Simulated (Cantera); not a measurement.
Cantera run:

```python
import numpy as np
import cantera as ct

gas_names = [...]  # 169 gases of nasa_gas.yaml made of C, H, N, O
cond_names = """
    C(gr) C6H6(L) C7H8(L) C8H18(L),n-octa H2O(s) H2O(L)
""".split()


# ... load() reads the species with a 1 bar reference pressure and builds the phases ...
atoms = {
    'CO': {'C': 1, 'O': 1},
    'NH3': {'N': 1, 'H': 3},
}
top_T = {'C(gr)': 4500}  # K; cautious upper limits of use, not melting points


# ... equilibrate(T, P, feed) seeds the gas with the atoms and calls Mixture.equilibrate('TP', solver="vcs", rtol=1e-11, max_steps=5000) ...
results = []
feed = {'CO': 1, 'NH3': 0.073}  # mol
P = 110  # Pa
for T in [3000, 3250, 3500, 3750, 4000, 4250, 4500, 4750, 5000]:
    mix = equilibrate(T, P, feed)
    results.append((T, P, feed, dict(zip(mix.species_names, mix.species_moles))))
    x = sorted(zip(gas.X, gas.species_names), reverse=True)
    print(f"T = {T:g} K  P = {P:g} Pa  gas = {mix.phase_moles(0):.4g} mol")
    print("   x: " + "  ".join(f"{s} {v:.3e}" for v, s in x if v > 0.001))
    print("   condensed (mol): " + ("  ".join(f"{mix.phase(i).name} {mix.phase_moles(i):.4g}"
          for i in range(1, mix.n_phases) if mix.phase_moles(i) > 1e-12) or "none"))
```

Result:

```
T = 3000 K  P = 110 Pa  gas = 1.254 mol
   x: CO 7.974e-01  H 1.720e-01  N2 2.907e-02  H2 1.306e-03
   condensed (mol): none
T = 3250 K  P = 110 Pa  gas = 1.256 mol
   x: CO 7.962e-01  H 1.738e-01  N2 2.890e-02
   condensed (mol): none
T = 3500 K  P = 110 Pa  gas = 1.257 mol
   x: CO 7.944e-01  H 1.740e-01  N2 2.843e-02  N 1.126e-03
   condensed (mol): none
T = 3750 K  P = 110 Pa  gas = 1.262 mol
   x: CO 7.892e-01  H 1.735e-01  N2 2.720e-02  O 3.345e-03  N 3.339e-03  C 3.230e-03
   condensed (mol): none
T = 4000 K  P = 110 Pa  gas = 1.273 mol
   x: CO 7.754e-01  H 1.720e-01  N2 2.438e-02  O 9.919e-03  C 9.728e-03  N 8.357e-03
   condensed (mol): none
T = 4250 K  P = 110 Pa  gas = 1.3 mol
   x: CO 7.435e-01  H 1.684e-01  O 2.565e-02  C 2.536e-02  N2 1.918e-02  N 1.749e-02
   condensed (mol): none
T = 4500 K  P = 110 Pa  gas = 1.354 mol
   x: CO 6.800e-01  H 1.617e-01  O 5.829e-02  C 5.789e-02  N 2.966e-02  N2 1.195e-02
   condensed (mol): none
T = 4750 K  P = 110 Pa  gas = 1.453 mol
   x: CO 5.719e-01  H 1.507e-01  O 1.162e-01  C 1.156e-01  N 3.928e-02  N2 5.319e-03
   condensed (mol): none
T = 5000 K  P = 110 Pa  gas = 1.614 mol
   x: CO 4.191e-01  O 2.005e-01  C 1.995e-01  H 1.357e-01  N 4.156e-02  N2 1.728e-03
   condensed (mol): none
```

Method: chemical equilibrium by Gibbs-energy minimisation in Cantera with the NASA 1993 tables (ideal gas, pure condensed phases).
